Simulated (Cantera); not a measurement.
SiCl4 + H2 + C2H4 (silicon carbide growth)

Charge: 1 mol SiCl4, a varied amount of H2, 0.45 mol C2H4, equilibrated at 17.0 mbar.

Equilibrium computed with Cantera from the NASA thermochemical tables; the gas is ideal and each condensed phase is pure. Candidate condensed phases: C, C6H6, C7H8, C8H18, Si, SiC; 109 gas species. The tables' values for SiCl3 are old estimates. The numbers say what is thermodynamically allowed, not how fast it happens.

Problem. Map the stable condensed phases over T = 752, 777, 802, 827, 852, 877, 902, 927, 952, 977 °C and n(H2) in mol = 5, 6.1, 7.3, 8.9, 11, 13, 16, 19, 23, 28, 33, 40, 49.

Solution. 
```
T in °C \ n(H2) in mol
           5 6.1 7.3 8.9  11  13  16  19  23  28  33  40  49
    977    A   A   A   B   B   B   B   B   B   B   B   B   B
    952    A   A   A   B   B   B   B   B   B   B   B   B   B
    927    A   A   A   A   B   B   B   B   B   B   B   B   B
    902    A   A   A   A   A   B   B   B   B   B   B   B   B
    877    A   A   A   A   A   B   B   B   B   B   B   B   B
    852    A   A   A   A   A   A   B   B   B   B   B   B   B
    827    A   A   A   A   A   A   A   B   B   B   B   B   B
    802    A   A   A   A   A   A   A   A   B   B   B   B   B
    777    A   A   A   A   A   A   A   A   A   B   B   B   B
    752    A   A   A   A   A   A   A   A   A   B   B   B   B
```
A: C + SiC; B: SiC.
